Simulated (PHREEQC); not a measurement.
PHREEQC input (ion-association model, phreeqc.dat):

```
SOLUTION 1
  temp 25
  units mmol/kgw
  pH 7 charge
  F 4.4
  Si 0.18
  N(-3) 0.36
  B 0.18
  S(6) 21
END
```

Output (species under 1e-08 mol/kgw left out):

```
Initial solution 1.

-----------------------------Solution composition------------------------------

	Elements           Molality       Moles

	B                 1.800e-04   1.800e-04
	F                 4.400e-03   4.400e-03
	N(-3)             3.600e-04   3.600e-04
	S(6)              2.100e-02   2.100e-02
	Si                1.800e-04   1.800e-04

----------------------------Description of solution----------------------------

                                       pH  =   1.594      Charge balance
                                       pe  =   4.000
    Specific Conductance (µS/cm,  25°C)  = 10740
                        Density (g/cm³)  =   0.99851
                               Volume (L)  =   1.00366
                        Activity of water  =   0.999
                 Ionic strength (mol/kgw)  =   3.840e-02
                       Mass of water (kg)  =   1.000e+00
                 Total alkalinity (eq/kg)  =  -4.604e-02
                       Temperature (°C)  =  25.00
                  Electrical balance (eq)  =  -1.572e-13
 Percent error, 100*(Cat-|An|)/(Cat+|An|)  =  -0.00
                               Iterations  =  16
                                  Total H  = 1.110602e+02
                                  Total O  = 5.559100e+01

----------------------------Distribution of species----------------------------

                                               Log       Log       Log    mole V
   Species          Molality    Activity  Molality  Activity     Gamma  cm³/mol

   H+              2.948e-02   2.549e-02    -1.530    -1.594    -0.063      0.00
   H2O             5.551e+01   9.991e-01     1.744    -0.000     0.000     18.07
B             1.800e-04
   H3BO3           1.335e-04   1.347e-04    -3.875    -3.871     0.004     39.23
   BF4-            4.079e-05   3.411e-05    -4.389    -4.467    -0.078     (0)
   BF3OH-          4.149e-06   3.470e-06    -5.382    -5.460    -0.078     (0)
   BF2(OH)2-       1.568e-06   1.311e-06    -5.805    -5.882    -0.078     (0)
F             4.400e-03
   HF              3.584e-03   3.616e-03    -2.446    -2.442     0.004     12.50
   F-              1.141e-04   9.459e-05    -3.943    -4.024    -0.082     -1.16
   SiF6-2          8.671e-05   4.322e-05    -4.062    -4.364    -0.302     43.19
   BF4-            4.079e-05   3.411e-05    -4.389    -4.467    -0.078     (0)
   BF3OH-          4.149e-06   3.470e-06    -5.382    -5.460    -0.078     (0)
   HF2-            1.569e-06   1.312e-06    -5.804    -5.882    -0.078     22.22
   BF2(OH)2-       1.568e-06   1.311e-06    -5.805    -5.882    -0.078     (0)
N(-3)         3.600e-04
   NH4+            3.418e-04   2.803e-04    -3.466    -3.552    -0.086     18.09
   NH4SO4-         1.821e-05   1.523e-05    -4.740    -4.817    -0.078     37.86
S(6)          2.100e-02
   HSO4-           1.249e-02   1.045e-02    -1.903    -1.981    -0.078     40.43
   SO4-2           8.489e-03   4.216e-03    -2.071    -2.375    -0.304     15.13
   NH4SO4-         1.821e-05   1.523e-05    -4.740    -4.817    -0.078     37.86
Si            1.800e-04
   H4SiO4          9.329e-05   9.411e-05    -4.030    -4.026     0.004     52.08
   SiF6-2          8.671e-05   4.322e-05    -4.062    -4.364    -0.302     43.19

------------------------------Saturation indices-------------------------------

  Phase               SI** log IAP   log K(298 K,   1 atm)

  Chalcedony       -0.47     -4.03   -3.55  SiO2
  H2(g)           -11.24    -14.34   -3.10  H2
  H2O(g)           -1.50     -0.00    1.50  H2O
  NH3(g)          -13.00    -11.20    1.80  NH3
  O2(g)           -60.81    -63.71   -2.89  O2
  Quartz           -0.05     -4.03   -3.98  SiO2
  SiO2(a)          -1.31     -4.03   -2.71  SiO2

**For a gas, SI = log10(fugacity). Fugacity = pressure * phi / 1 atm.
  For ideal gases, phi = 1.
```

Precipitation was switched off in this run. SiF6-2 is the database's only silicon fluoride. Real BF4- forms and hydrolyses slowly; the run takes it at equilibrium. Rows of some solids may be left out of the saturation table. The pe isn't typed and stays at its default of 4, so the indices of metals, sulfur and redox gases mean little.
